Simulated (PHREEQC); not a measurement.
Solution (25 °C): 0.074 mol/kgw HF, 0.00013 mol/kgw NH4HF2, 0.015 mol/kgw (NH4)2SiF6 and 0.006 mol/kgw H3PO4. Closed to the air; pH follows from the charge balance.

The numbers come from PHREEQC with the ion-association model, phreeqc.dat.

Each row changes one thing in this solution. This is a speciation only: nothing precipitates in the calculation.

| case | pH | ionic strength (mol/kgw) | HF (mol/kgw) | F- (mol/kgw) | HF2- (mol/kgw) | NH3 (mol/kgw) |
|---|---|---|---|---|---|---|
| as made | 2.05 | 0.0556 | 0.0650 | 0.00615 | 0.00153 | 1.51e-9 |
| (NH4)2SiF6 replaced by NaHF2 at the same molality | 2.30 | 0.0207 | ___ | 0.0129 | 0.00411 | 1.27e-11 |
| NH4HF2 from 0.00013 to 0.0013 mol/kgw | 2.07 | 0.0563 | 0.0666 | 0.00661 | 0.00169 | 1.65e-9 |
| H3PO4 left out | 2.13 | 0.0539 | 0.0636 | ___ | 0.00174 | 1.81e-9 |
| diluted 10-fold with water | 2.66 | 0.00685 | 0.00550 | 0.00185 | 3.91e-5 | 7.23e-10 |
| HF from 0.074 to 0.037 mol/kgw | 2.18 | 0.0529 | 0.0322 | 0.00406 | 0.000502 | 2.04e-9 |
| (NH4)2SiF6 replaced by (NH4)2SO4 at the same molality | 2.15 | 0.0464 | 0.0634 | 0.00731 | 0.00178 | 1.81e-9 |
| 0.011 mol/kgw Na2CO3 added | 2.60 | 0.0700 | 0.0504 | ___ | 0.00330 | 5.16e-9 |

Q: Fill in the missing entries.

A: 
- (NH4)2SiF6 replaced by NaHF2 at the same molality, HF (mol/kgw): 0.0831
- H3PO4 left out, F- (mol/kgw): 0.00715
- 0.011 mol/kgw Na2CO3 added, F- (mol/kgw): 0.0171

Carbamate, which ammonia and carbonate form, is missing from the database. SiF6-2 is the database's only silicon fluoride.
